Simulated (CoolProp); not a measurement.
A single-stage vapour-compression cycle with the fluid: evaporating at 217.15 K (dew point), condensing at 285.15 K (bubble point), superheat 10 K, subcooling 5 K, compressor efficiency 0.85, no pressure losses. The same conditions are run with several fluids, on thermodynamics alone (safety and materials aside).

Computed with CoolProp (reference Helmholtz-energy equation of state of each fluid (R124: de Vries 1995; R410A: Lemmon 2003; nitrous oxide: Lemmon 2006; R507A: Lemmon 2003; CH2F2 (R32): Tillner-Roth 1997; CHF3 (R23): Penoncello 2003)). Blends and air are pseudo-pure fits.

```
fluid          cooling COP  pressure ratio  discharge temperature (K)  refrigerating effect (kJ/kg)  volumetric capacity (kJ/m³)
-------------  -----------  --------------  -------------------------  ----------------------------  ---------------------------
R124                  2.11            24.7                      318.2                           125                         92.8
R410A                 2.02            14.5                          …                           194                          612
nitrous oxide            …            8.25                      387.1                           220                            …
R507A                 1.98            14.1                      319.0                           128                          438
CH2F2 (R32)              …            14.5                          …                           290                          665
CHF3 (R23)            1.69               …                      355.2                           130                         1950
```

Task: Some entries are withheld; supply them.

Result: 
- R410A, discharge temperature (K): 358.2
- nitrous oxide, cooling COP: 1.76
- nitrous oxide, volumetric capacity (kJ/m³): 2800
- CH2F2 (R32), cooling COP: 1.99
- CH2F2 (R32), discharge temperature (K): 405.2
- CHF3 (R23), pressure ratio: 9.17
